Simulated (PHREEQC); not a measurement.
PHREEQC input (ion-association model, phreeqc.dat):

```
SOLUTION 1
  temp 35
  pressure 100
  units mol/kgw
  pH 7 charge
  K 0.0653
  N(5) 0.0066
  P 0.056
END
```

Output (species under 1e-08 mol/kgw left out):

```
Initial solution 1.

-----------------------------Solution composition------------------------------

	Elements           Molality       Moles

	K                 6.530e-02   6.530e-02
	N(5)              6.600e-03   6.600e-03
	P                 5.600e-02   5.600e-02

----------------------------Description of solution----------------------------

                                       pH  =   5.544      Charge balance
                                       pe  =   4.000
    Specific Conductance (µS/cm,  35°C)  = 7590
                        Density (g/cm³)  =   1.00410
                               Volume (L)  =   1.00427
                        Activity of water  =   0.998
                 Ionic strength (mol/kgw)  =   6.778e-02
                       Mass of water (kg)  =   1.000e+00
                 Total alkalinity (eq/kg)  =   2.700e-03
                       Temperature (°C)  =  35.00
                           Pressure (atm)  = 100.00
                  Electrical balance (eq)  =  -4.180e-12
 Percent error, 100*(Cat-|An|)/(Cat+|An|)  =  -0.00
                               Iterations  =   8
                                  Total H  = 1.111217e+02
                                  Total O  = 5.575002e+01

----------------------------Distribution of species----------------------------

                                               Log       Log       Log    mole V
   Species          Molality    Activity  Molality  Activity     Gamma  cm³/mol

   H+              3.405e-06   2.859e-06    -5.468    -5.544    -0.076      0.00
   OH-             1.007e-08   7.937e-09    -7.997    -8.100    -0.103     -3.41
   H2O             5.551e+01   9.978e-01     1.744    -0.001     0.000     18.05
K             6.530e-02
   K+              6.517e-02   5.149e-02    -1.186    -1.288    -0.102      9.78
   KHPO4-          1.251e-04   1.013e-04    -3.903    -3.994    -0.092     37.57
N(5)          6.600e-03
   NO3-            6.600e-03   5.160e-03    -2.180    -2.287    -0.107     30.38
P             5.600e-02
   H2PO4-          5.326e-02   4.310e-02    -1.274    -1.365    -0.092     33.11
   HPO4-2          2.597e-03   1.092e-03    -2.585    -2.962    -0.376      7.60
   KHPO4-          1.251e-04   1.013e-04    -3.903    -3.994    -0.092     37.57
   H3PO4           1.896e-05   1.926e-05    -4.722    -4.715     0.007     47.39

------------------------------Saturation indices-------------------------------

  Phase               SI** log IAP   log K(308 K, 100 atm)

  H2(g)           -19.16    -22.33   -3.17  H2
  H2O(g)           -1.23     -0.00    1.22  H2O
  O2(g)           -41.68    -44.69   -3.01  O2

**For a gas, SI = log10(fugacity). Fugacity = pressure * phi / 1 atm.
  For ideal gases, phi = 1.
```

Precipitation was switched off in this run. Under pressure, the constants of complexes without a molar volume in the database are unreliable. Rows of some solids may be left out of the saturation table. The pe isn't typed and stays at its default of 4, so the indices of metals, sulfur and redox gases mean little. Solids whose constants lack an enthalpy keep their 25 °C log K in the table. Solids without a molar volume get a wrong pressure term in the table.
